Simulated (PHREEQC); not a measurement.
Part of a PHREEQC output (ion-association model, wateq4f.dat) (species under 1e-09 mol/kgw left out):

```
Initial solution 1.

-----------------------------Solution composition------------------------------

	Elements           Molality       Moles

	F                 1.740e-02   1.740e-02
	N(-3)             9.500e-03   9.500e-03
	S(6)              7.100e-04   7.100e-04

----------------------------Description of solution----------------------------

                                       pH  =   3.445      Charge balance
                                       pe  =   4.000
                        Activity of water  =   1.000
                 Ionic strength (mol/kgw)  =   1.047e-02
                       Mass of water (kg)  =   1.000e+00
                 Total alkalinity (eq/kg)  =  -9.320e-03
                       Temperature (°C)  =  65.00
                  Electrical balance (eq)  =   5.421e-18
 Percent error, 100*(Cat-|An|)/(Cat+|An|)  =   0.00
                               Iterations  =   8
                                  Total H  = 1.110598e+02
                                  Total O  = 5.550906e+01

----------------------------Distribution of species----------------------------

                                               Log       Log       Log    mole V
   Species          Molality    Activity  Molality  Activity     Gamma  cm³/mol

   H+              3.961e-04   3.586e-04    -3.402    -3.445    -0.043      0.00
   H2O             5.551e+01   9.995e-01     1.744    -0.000     0.000     18.37
F             1.740e-02
   HF              8.495e-03   8.515e-03    -2.071    -2.070     0.001     (0)
   F-              8.210e-03   7.311e-03    -2.086    -2.136    -0.050     (0)
   HF2-            3.072e-04   2.736e-04    -3.513    -3.563    -0.050     (0)
   H2F2            4.019e-05   4.029e-05    -4.396    -4.395     0.001     (0)
N(-3)         9.500e-03
   NH4+            9.452e-03   8.434e-03    -2.024    -2.074    -0.049     (0)
   NH4SO4-         4.824e-05   4.317e-05    -4.317    -4.365    -0.048     (0)
   NH3             1.597e-07   1.597e-07    -6.797    -6.797     0.000     (0)
S(6)          7.100e-04
   SO4-2           6.200e-04   3.974e-04    -3.208    -3.401    -0.193     (0)
   NH4SO4-         4.824e-05   4.317e-05    -4.317    -4.365    -0.048     (0)
   HSO4-           4.178e-05   3.733e-05    -4.379    -4.428    -0.049     (0)

------------------------------Saturation indices-------------------------------

  Phase               SI** log IAP   log K(338 K,   1 atm)

  H2(g)           -14.89    -18.19   -3.30  H2
  H2O(g)           -0.60     -0.00    0.60  H2O
  NH3(g)           -7.86     -6.80    1.06  NH3
  O2(g)           -41.53    -44.61   -3.08  O2

**For a gas, SI = log10(fugacity). Fugacity = pressure * phi / 1 atm.
  For ideal gases, phi = 1.
```

What share of the S does its main species hold, and what mean charge does dissolved S carry?

SO4-2 holds 87 % of the S; over all its species the charge per S is -1.87.

Precipitation was switched off in this run. At this temperature some constants are extrapolated from 25 °C, and those without enthalpy data are left unchanged. Rows of some solids may be left out of the saturation table. The pe isn't typed and stays at its default of 4, so the indices of metals, sulfur and redox gases mean little. Solids whose constants lack an enthalpy keep their 25 °C log K in the table.
